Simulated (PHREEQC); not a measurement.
1 g of hydrous ferric oxide (600 m²/g; 0.2 weak and 0.005 strong sites per Fe, Dzombak-Morel constants, diffuse double layer) in 1 kg of water with 0.1 mol/kgw of an inert sodium salt and 6.8 mmol/kgw NaAsO2 and 0.49 mmol/kgw NiCl2, at 25 °C; the pH is set by adding NaOH or the inert anion's acid. No oxygen is let in. The system is closed to CO2. Nothing may precipitate in this run.

The series has 13 steps of pH, from 4 to 12.

The numbers come from PHREEQC with the ion-association model, wateq4f.dat.

Question: Near which pH is half of the Ni sorbed, and on which side is more sorbed?

Answer: Near pH 9.0, with more sorbed at higher pH.

Question: At which pH does the surface charge pass through zero?

Answer: Near pH 10.3.

Along this series the solution becomes supersaturated in solids that the run did not let form, among them Ni(OH)2.
